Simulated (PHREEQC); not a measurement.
Predominance of Cd at 25 °C: total Cd 3e-06 mol/kgw, in an inert sodium salt; pH is set by adding NaOH or an inert acid, and the ionic strength runs from 0.0010 to 0.53 mol/kgw over the map. No CO2 enters from the air. The second axis is log10 of total C(4) in mol/kgw; Cd is present as Cd, under 0.21 atm of O2. The run lets Cd(OH)2, Otavite precipitate or redissolve, and no other solid.  Each point names the form that holds most of the Cd.

The numbers come from PHREEQC with the ion-association model, wateq4f.dat.

Task: At log total C(4) = -5.58, how does the predominant form change with pH (grid from 4 to 13, step 0.56)?

Result: Cd+2 at pH 4 to 9.62; Cd(OH)2 (solid) at pH 10.19 to 13.

Task: At log total C(4) = -2.67, how does the predominant form change with pH (grid from 4 to 13, step 0.56)?

Result: Cd+2 at pH 4 to 6.81; Otavite (solid) at pH 7.38 to 11.31; Cd(OH)2 (solid) at pH 11.88 to 13.

Phases and species missing from the database can't appear, and slow reactions may keep a real system off this map.
